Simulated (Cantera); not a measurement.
Input: 1 mol SiC, 0.085 mol CO2, 140 mol N2.

These are equilibrium values from Cantera (NASA tables, ideal gas, pure condensed phases), not measurements of a reactor. Candidate condensed phases: C, Si, SiC, SiO2, Si2N2O, Si3N4; 34 gas species. N2 is the only nitrogen source here; it is nearly inert below about 1500 K, so the nitride shown seldom forms there in practice. Mutual solubility and eutectic melting of coexisting phases are not modelled. Equilibrium is a limit: real reactors are often held back by kinetics, nucleation or transport.

Task: What condenses at these points (T in K, P in Pa): (1348, 0.75); (1873, 130000); (1123, 5.6); (1873, 0.10); (1648, 0.10); (1273, 0.75); (1123, 1000000)?

Result: 
```
T (K)  P in Pa    condensed phases  Si condensed (%)
-----  -------  ------------------  ----------------
1348      0.75                 SiC              95.7
1873    130000         SiC + Si3N4              99.4
1123       5.6    C + SiC + Si2N2O             100.0
1873      0.10                   C               0.0
1648      0.10             C + SiC              54.6
1273      0.75        SiC + Si2N2O              98.0
1123   1000000  C + Si2N2O + Si3N4             100.0
```
